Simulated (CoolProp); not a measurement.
A single-stage vapour-compression cycle with isopentane: evaporating at 254.15 K (dew point), condensing at 321.15 K (bubble point), superheat 8 K, subcooling 2 K, compressor efficiency 0.65, no pressure losses. Each further row changes one setting.

Model: reference Helmholtz-energy equation of state, Lemmon 2006, in CoolProp. It is a short technical equation, of lower accuracy than the large ones.

```
case                              cooling COP  pressure ratio  discharge temperature (K)  refrigerating effect (kJ/kg)  volumetric capacity (kJ/m³)
--------------------------------  -----------  --------------  -------------------------  ----------------------------  ---------------------------
as stated                                1.87            13.7                      344.0                           244                          115
evaporating temperature 259.15 K         2.11            10.7                      341.6                           251                          150
condensing temperature 316.15 K          2.09            11.8                      339.2                           256                          121
subcooling 7 K                           1.96            13.7                      344.0                           256                          121
superheat 18 K                           1.91            13.7                      354.3                           259                          118
compressor efficiency 0.55               1.58            13.7                      356.2                           244                          115
```
